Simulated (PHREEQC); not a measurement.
Solution (25 °C and 300 atm): 3.15 mmol/kgw HF, 75 mmol/kgw H2SiF6, 90 mmol/kgw H3PO4 and 33 mmol/kgw H2SO4. Closed to the air; pH follows from the charge balance.

All values are PHREEQC results (ion-association model, phreeqc.dat), not measurements.

Task: Give the saturation index SI = log(IAP/K) of Chalcedony (SiO2), Quartz (SiO2), before anything precipitates. Which could form?

Result: Chalcedony +0.65; Quartz +1.08. Supersaturated: Chalcedony, Quartz. (pH 0.82.)

Under pressure, the constants of complexes without a molar volume in the database are unreliable. SiF6-2 is the database's only silicon fluoride.

A positive SI says that a solid can form, not how fast.
